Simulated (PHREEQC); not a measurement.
PHREEQC input (ion-association model, phreeqc.dat):

```
SOLUTION 1
  temp 25
  units mol/kgw
  pH 7 charge
  S(6) 0.098084
  Fe(2) 0.064
  Mn(2) 8.4e-05
END
```

Output (species under 1e-12 mol/kgw left out):

```
Initial solution 1.

-----------------------------Solution composition------------------------------

	Elements           Molality       Moles

	Fe(2)             6.400e-02   6.400e-02
	Mn(2)             8.400e-05   8.400e-05
	S(6)              9.808e-02   9.808e-02

----------------------------Description of solution----------------------------

                                       pH  =   1.628      Charge balance
                                       pe  =   4.000
    Specific Conductance (µS/cm,  25°C)  = 15687
                        Density (g/cm³)  =   1.00844
                               Volume (L)  =   1.00459
                        Activity of water  =   0.997
                 Ionic strength (mol/kgw)  =   1.789e-01
                       Mass of water (kg)  =   1.000e+00
                 Total alkalinity (eq/kg)  =  -6.800e-02
                       Temperature (°C)  =  25.00
                  Electrical balance (eq)  =   8.188e-16
 Percent error, 100*(Cat-|An|)/(Cat+|An|)  =   0.00
                               Iterations  =   9
                                  Total H  = 1.110804e+02
                                  Total O  = 5.589855e+01

----------------------------Distribution of species----------------------------

                                               Log       Log       Log    mole V
   Species          Molality    Activity  Molality  Activity     Gamma  cm³/mol

   H+              2.934e-02   2.353e-02    -1.533    -1.628    -0.096      0.00
   H2O             5.551e+01   9.972e-01     1.744    -0.001     0.000     18.07
Fe(2)         6.400e-02
   Fe+2            3.602e-02   1.219e-02    -1.443    -1.914    -0.471    -21.28
   FeSO4           2.304e-02   2.400e-02    -1.638    -1.620     0.018     18.97
   FeHSO4+         4.942e-03   3.712e-03    -2.306    -2.430    -0.124     (0)
   FeOH+           2.190e-10   1.634e-10    -9.660    -9.787    -0.127     (0)
Mn(2)         8.400e-05
   Mn+2            5.124e-05   1.734e-05    -4.290    -4.761    -0.471    -17.64
   MnSO4           3.276e-05   3.414e-05    -4.485    -4.467     0.018     22.54
S(6)          9.808e-02
   SO4-2           3.635e-02   1.107e-02    -1.439    -1.956    -0.516     15.99
   HSO4-           3.372e-02   2.533e-02    -1.472    -1.596    -0.124     40.63
   FeSO4           2.304e-02   2.400e-02    -1.638    -1.620     0.018     18.97
   FeHSO4+         4.942e-03   3.712e-03    -2.306    -2.430    -0.124     (0)
   MnSO4           3.276e-05   3.414e-05    -4.485    -4.467     0.018     22.54

------------------------------Saturation indices-------------------------------

  Phase               SI** log IAP   log K(298 K,   1 atm)

  H2(g)           -11.31    -14.41   -3.10  H2
  H2O(g)           -1.50     -0.00    1.50  H2O
  Hausmannite     -54.29      6.74   61.03  Mn3O4
  Manganite       -21.22      4.12   25.34  MnOOH
  Melanterite      -1.67     -3.88   -2.21  FeSO4:7H2O
  O2(g)           -60.68    -63.57   -2.89  O2
  Pyrochroite     -16.71     -1.51   15.20  Mn(OH)2
  Pyrolusite      -31.63      9.75   41.38  MnO2:H2O

**For a gas, SI = log10(fugacity). Fugacity = pressure * phi / 1 atm.
  For ideal gases, phi = 1.
```

This is a speciation only: nothing precipitates in the calculation. Species that the database lacks are ignored. Rows of some solids may be left out of the saturation table. The pe isn't typed and stays at its default of 4, so the indices of metals, sulfur and redox gases mean little. The printed conductance leaves out ions that have no diffusion coefficient in the database.
